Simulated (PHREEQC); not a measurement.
Part of a PHREEQC output (ion-association model, phreeqc.dat) (species under 1e-09 mol/kgw left out):

```
Initial solution 1.

-----------------------------Solution composition------------------------------

	Elements           Molality       Moles

	B                 2.280e-02   2.280e-02
	C(4)              3.800e-02   3.800e-02
	Na                4.940e-02   4.940e-02

----------------------------Description of solution----------------------------

                                       pH  =   8.958      Charge balance
                                       pe  =   4.000
    Specific Conductance (µS/cm,  20°C)  = 3266
                        Density (g/cm³)  =   1.00173
                               Volume (L)  =   1.00312
                        Activity of water  =   0.998
                 Ionic strength (mol/kgw)  =   5.029e-02
                       Mass of water (kg)  =   1.000e+00
                 Total alkalinity (eq/kg)  =   4.940e-02
                       Total CO2 (mol/kg)  =   3.800e-02
                       Temperature (°C)  =  20.00
                  Electrical balance (eq)  =  -1.521e-12
 Percent error, 100*(Cat-|An|)/(Cat+|An|)  =  -0.00
                               Iterations  =   6
                                  Total H  = 1.111073e+02
                                  Total O  = 5.568855e+01

----------------------------Distribution of species----------------------------

                                               Log       Log       Log    mole V
   Species          Molality    Activity  Molality  Activity     Gamma  cm³/mol

   OH-             7.633e-06   6.201e-06    -5.117    -5.208    -0.090     -4.10
   H+              1.289e-09   1.102e-09    -8.890    -8.958    -0.068      0.00
   H2O             5.551e+01   9.982e-01     1.744    -0.001     0.000     18.05
B             2.280e-02
   H3BO3           1.438e-02   1.455e-02    -1.842    -1.837     0.005     38.83
   H2BO3-          8.420e-03   6.923e-03    -2.075    -2.160    -0.085     (0)
C(4)          3.800e-02
   HCO3-           3.423e-02   2.840e-02    -1.466    -1.547    -0.081     24.57
   CO3-2           2.293e-03   1.085e-03    -2.640    -2.964    -0.325     -5.01
   NaCO3-          7.539e-04   6.198e-04    -3.123    -3.208    -0.085     -1.14
   NaHCO3          6.440e-04   6.515e-04    -3.191    -3.186     0.005      1.80
   CO2             7.466e-05   7.553e-05    -4.127    -4.122     0.005     34.19
Na            4.940e-02
   Na+             4.800e-02   3.964e-02    -1.319    -1.402    -0.083     -1.49
   NaCO3-          7.539e-04   6.198e-04    -3.123    -3.208    -0.085     -1.14
   NaHCO3          6.440e-04   6.515e-04    -3.191    -3.186     0.005      1.80

------------------------------Saturation indices-------------------------------

  Phase               SI** log IAP   log K(293 K,   1 atm)

  CO2(g)           -2.71     -4.12   -1.41  CO2
  H2(g)           -25.96    -29.04   -3.09  H2
  H2O(g)           -1.63     -0.00    1.63  H2O
  O2(g)           -33.08    -35.94   -2.85  O2

**For a gas, SI = log10(fugacity). Fugacity = pressure * phi / 1 atm.
  For ideal gases, phi = 1.
```

Question: What share of the B does its main species hold, and what mean charge does dissolved B carry?

Answer: H3BO3 holds 63 % of the B; over all its species the charge per B is -0.37.

No solid was allowed to form. Rows of some solids may be left out of the saturation table. The pe isn't typed and stays at its default of 4, so the indices of metals, sulfur and redox gases mean little. The printed conductance leaves out ions that have no diffusion coefficient in the database.
